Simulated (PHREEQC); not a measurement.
1 kg of water holding 0.049 mol NaCl and 0.1 mol H3BO3 is evaporated at 30 °C; the solids stay in contact with the brine. No CO2 enters from the air. Solids allowed: Halite, Borax, Boric_acid,s, NaBO2:4H2O, NaB5O8:5H2O, Teepleite. Others were left out.

The series has 28 steps of water left (kg), from 1 to 0.005012.

Model: Pitzer model, pitzer.dat, run in PHREEQC.

Problem. Which solids form, in which order, and at which step of the series does each first stand?

Solution. Boric_acid,s from water left = 0.09502 kg (pH 3.47); Halite from water left = 0.007427 kg (pH 2.49).

Complexes and solids missing from the database can't appear.
